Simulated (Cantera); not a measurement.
Feed: 1 mol TiO₂, 0.79 mol CO, 0.39 mol N₂, at 2100 °C and 1.00 Torr.

Method: chemical equilibrium by Gibbs-energy minimisation in Cantera with the NASA 1993 tables (ideal gas, pure condensed phases). Candidate condensed phases: C, Ti, TiC, TiN, TiO, TiO₂, Ti₂O₃, Ti₃O₅, Ti₄O₇; 27 gas species. Condensed phases not in the tables: Magnéli phases beyond Ti₄O₇. The numbers say what is thermodynamically allowed, not how fast it happens.

Base state: CO 0.493, N₂ 0.305, CO₂ 0.128, TiO₂ 0.0274, O 0.0264, O₂ 0.0165, NO 0.00317, TiO 0.000683 (mole fractions); condensed: Ti₄O₇(l).

Question: What changes in the equilibrium state with this change: pressure from 1.00 Torr to 4.95 Torr?

Answer: 
| species | before | after |
|---|---|---|
| CO | 0.493 | 0.473 |
| N₂ | 0.305 | 0.322 |
| CO₂ | 0.128 | 0.181 |
| TiO₂ | 0.0274 | 0.00611 |
| O | 0.0264 | 0.00789 |
| O₂ | 0.0165 | 0.00729 |
| TiO | 0.000683 | 0.000103 |
| NO | 0.00317 | 0.00217 |
| Ti₄O₇(l), mol | 0.241 | 0.248 |

Question: What changes in the equilibrium state with this change: temperature from 2100 °C to 1177 °C?

Answer: 
```csv
species,before,after
CO,0.493,0.666
N₂,0.305,0.331
CO₂,0.128,0.00307
TiO₂,0.0274,<1e-9
O,0.0264,<1e-9
O₂,0.0165,<1e-9
NO,0.00317,<1e-9
TiO,0.000683,<1e-9
"Ti₄O₇(l), mol",0.241,0
"TiO₂(rutile), mol",0,0.985
"Ti₄O₇(s), mol",0,0.00363
```
Mutual solubility and eutectic melting of coexisting phases are not modelled.

Question: What changes in the equilibrium state with this change: pressure from 1.00 Torr to 1 atm?

Answer: 
```
species          before     after
-------------  --------  --------
CO                0.493     0.458
N₂                0.305     0.330
CO₂               0.128     0.211
TiO₂             0.0274   4.17e-5
O                0.0264   6.20e-5
O₂               0.0165   6.92e-5
TiO            0.000683   5.82e-7
NO              0.00317  0.000214
Ti₄O₇(l), mol     0.241     0.250
```
